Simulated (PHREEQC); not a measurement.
PHREEQC input (ion-association model, wateq4f.dat):

```
SOLUTION 1
  temp 25
  units mol/kgw
  pH 7 charge
  Li 0.0037
  C(4) 0.0105
  N(-3) 0.0058
  Cs 0.0094
END
```

Output:

```
Initial solution 1.

-----------------------------Solution composition------------------------------

	Elements           Molality       Moles

	C(4)              1.050e-02   1.050e-02
	Cs                9.400e-03   9.400e-03
	Li                3.700e-03   3.700e-03
	N(-3)             5.800e-03   5.800e-03

----------------------------Description of solution----------------------------

                                       pH  =   9.897      Charge balance
                                       pe  =   4.000
                        Activity of water  =   0.999
                 Ionic strength (mol/kgw)  =   1.796e-02
                       Mass of water (kg)  =   1.000e+00
                 Total alkalinity (eq/kg)  =   1.890e-02
                       Total CO2 (mol/kg)  =   1.050e-02
                       Temperature (°C)  =  25.00
                  Electrical balance (eq)  =   1.836e-16
 Percent error, 100*(Cat-|An|)/(Cat+|An|)  =   0.00
                               Iterations  =   8
                                  Total H  = 1.110379e+02
                                  Total O  = 5.553781e+01

----------------------------Distribution of species----------------------------

                                               Log       Log       Log    mole V
   Species          Molality    Activity  Molality  Activity     Gamma  cm³/mol

   OH-             9.038e-05   7.886e-05    -4.044    -4.103    -0.059     (0)
   H+              1.420e-10   1.269e-10    -9.848    -9.897    -0.049      0.00
   H2O             5.551e+01   9.995e-01     1.744    -0.000     0.000     18.07
C(4)          1.050e-02
   HCO3-           6.811e-03   5.998e-03    -2.167    -2.222    -0.055     (0)
   CO3-2           3.687e-03   2.217e-03    -2.433    -2.654    -0.221     (0)
   CO2             1.705e-06   1.712e-06    -5.768    -5.766     0.002     (0)
Cs            9.400e-03
   Cs+             9.400e-03   8.234e-03    -2.027    -2.084    -0.058     (0)
H(0)          2.270e-31
   H2              1.135e-31   1.140e-31   -30.945   -30.943     0.002     (0)
Li            3.700e-03
   Li+             3.700e-03   3.267e-03    -2.432    -2.486    -0.054     (0)
N(-3)         5.800e-03
   NH3             4.624e-03   4.624e-03    -2.335    -2.335     0.000     (0)
   NH4+            1.176e-03   1.030e-03    -2.930    -2.987    -0.058     (0)
O(0)          6.385e-31
   O2              3.192e-31   3.206e-31   -30.496   -30.494     0.002     (0)

------------------------------Saturation indices-------------------------------

  Phase               SI** log IAP   log K(298 K,   1 atm)

  CO2(g)           -4.30     -5.77   -1.47  CO2
  H2(g)           -27.79    -30.94   -3.15  H2
  H2O(g)           -1.51     -0.00    1.51  H2O
  NH3(g)           -4.10     -2.33    1.77  NH3
  O2(g)           -27.60    -30.49   -2.89  O2

**For a gas, SI = log10(fugacity). Fugacity = pressure * phi / 1 atm.
  For ideal gases, phi = 1.
```

Precipitation was switched off in this run. Rows of some solids may be left out of the saturation table. The pe isn't typed and stays at its default of 4, so the indices of metals, sulfur and redox gases mean little.
